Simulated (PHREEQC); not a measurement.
Model water analysis in mg/L, 30 °C, pH 3.04, pe 11.4:

```json
[
 {"constituent": "Na", "mg/L": "306"},
 {"constituent": "K", "mg/L": "3.68"},
 {"constituent": "Ca", "mg/L": "222"},
 {"constituent": "Mg", "mg/L": "20.4"},
 {"constituent": "Cl", "mg/L": "357"},
 {"constituent": "S(6) as SO4", "mg/L": "881"},
 {"constituent": "Cd", "mg/L": "3.67"},
 {"constituent": "O(0) (dissolved oxygen)", "mg/L": "1.12"},
 {"constituent": "Mn(2)", "mg/L": "0.436"},
 {"constituent": "Pb", "mg/L": "116"},
 {"constituent": "Ba", "mg/L": "2.75"},
 {"constituent": "Al", "mg/L": "0.277"}
]
```

Valence states are taken as typed.

Model: ion-association model, phreeqc.dat, run in PHREEQC.

Each row changes one thing in this solution. This is a speciation only: nothing precipitates in the calculation.

| case | ionic strength (mol/kgw) | SO4-2 (mol/kgw) | Ca+2 (mol/kgw) | CaSO4 (mol/kgw) | Mg+2 (mol/kgw) | HSO4- (mol/kgw) | SI of Gypsum (CaSO4:2H2O) | SI of Anglesite (PbSO4) |
|---|---|---|---|---|---|---|---|---|
| as made | 0.0360 | 0.00668 | 0.00422 | 0.00132 | 0.000575 | 0.000397 | -0.56 | +1.39 |
| all concentrations times 2 at the same typed pH | … | … | … | … | 0.00105 | 0.000646 | -0.17 | +1.73 |
| S(6) from 881 to 1760 mg/L | 0.0499 | 0.0143 | 0.00354 | 0.00200 | 0.000459 | 0.000796 | -0.38 | +1.51 |
| Ba from 2.75 to 1.38 mg/L | 0.0360 | 0.00668 | 0.00422 | 0.00132 | 0.000575 | 0.000397 | -0.56 | +1.39 |

### Question
Some entries are withheld; supply them.

### Answer

- all concentrations times 2 at the same typed pH, ionic strength (mol/kgw): 0.0683
- all concentrations times 2 at the same typed pH, SO4-2 (mol/kgw): 0.0125
- all concentrations times 2 at the same typed pH, Ca+2 (mol/kgw): 0.00787
- all concentrations times 2 at the same typed pH, CaSO4 (mol/kgw): 0.00323

Species that the database lacks are ignored. Some of these states are supersaturated (in Barite, Anglesite, for instance).
